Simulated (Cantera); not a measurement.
Standard-state values (1 bar) from the NASA 1993 polynomials, evaluated with Cantera. Values are per mole of reaction as written; species without (g) are pure solids or liquids, kept so even where they would boil at 1 bar.

**Question.** Between 300 and 2723 K, where is each reaction favourable under standard conditions?
- Zr + 2 OH(g) = ZrO2(g) + 2 H(g)
- 2 O3(g) + 3 Zr = 3 ZrO2(g)

**Answer.** 
- Zr + 2 OH(g) = ZrO2(g) + 2 H(g): ΔG° is 42 kJ at 300 K and -200 kJ at 2723 K; it changes sign between 300 and 1723 K. ΔH° is 44 kJ and ΔS° 90 J/K at 2723 K.
- 2 O3(g) + 3 Zr = 3 ZrO2(g): ΔG° is -1210 kJ at 300 K and -1624 kJ at 2723 K; it stays negative (K > 1). ΔH° is -1349 kJ and ΔS° 101 J/K at 2723 K.
